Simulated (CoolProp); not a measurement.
A single-stage vapour-compression cycle with the fluid: evaporating at 328.15 K (dew point), condensing at 384.15 K (bubble point), superheat 5 K, subcooling 0 K, compressor efficiency 0.9, no pressure losses. The same conditions are run with several fluids, on thermodynamics alone (safety and materials aside).

Model: reference Helmholtz-energy equation of state of each fluid (isobutene: Lemmon 2005; 1,2-dichloroethane: Thol 2015; methanol: de Reuck 1993; neopentane: Lemmon 2006; 1-butene: Lemmon 2005; tetrahydrofuran: Fiedler 2023), in CoolProp.

Q: Rank isobutene, 1,2-dichloroethane, methanol, neopentane, 1-butene, tetrahydrofuran by cooling COP, highest first.

A: 1,2-dichloroethane (4.55), methanol (4.52), tetrahydrofuran (4.43), 1-butene (3.35), isobutene (3.27), neopentane (3.09)

| fluid | pressure ratio | discharge temperature (K) | refrigerating effect (kJ/kg) | volumetric capacity (kJ/m³) |
|---|---|---|---|---|
| isobutene | 3.25 | 386.3 | 173 | 2840 |
| 1,2-dichloroethane | 5.91 | 403.1 | 267 | 366 |
| methanol | 7.18 | 463.3 | 968 | 799 |
| neopentane | 3.41 | 384.2 | 133 | 1590 |
| 1-butene | 3.25 | 387.3 | 179 | 2860 |
| tetrahydrofuran | 5.12 | 392.7 | 321 | 597 |

The compression ends wet for: neopentane.
